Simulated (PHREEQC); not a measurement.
Acid rinse or clean: speciation

Make-up at 83 °C: 0.22 mol H2SO4, 0.055 mol FeCl3 and 0.00054 mol CuCl2 per kg of water. Closed to the air; pH follows from the charge balance.

Equilibrium calculation in PHREEQC: ion-association model, phreeqc.dat.

Each row changes one thing in this solution. No solid was allowed to form.

```
case                                             pH  ionic strength (mol/kgw)  HSO4- (mol/kgw)  Cl- (mol/kgw)  SO4-2 (mol/kgw)  CuCl+ (mol/kgw)
---------------------------------------------  ----  ------------------------  ---------------  -------------  ---------------  ---------------
as made                                        0.74                     0.395            0.172          0.153          0.00793         0.000255
FeCl3 replaced by SrCl2 at the same molality   0.75                     0.392            0.204          0.111          0.00962         0.000213
FeCl3 left out                                 0.75                     0.238            0.212        0.00108          0.00829          3.97e-6
FeCl3 replaced by ZnCl2 at the same molality   0.75                     0.364            0.206         0.0939          0.00946         0.000195
temperature from 83 to 55 °C                   0.71                     0.402            0.159          0.158           0.0141         0.000137
H2SO4 replaced by NaHSO4 at the same molality  1.31                     0.412            0.142          0.157           0.0247         0.000237
```

Some of these states are supersaturated (in Hematite (slow to form), Goethite (slow to form), Celestite, for instance). At this temperature some constants are extrapolated from 25 °C, and those without enthalpy data are left unchanged.
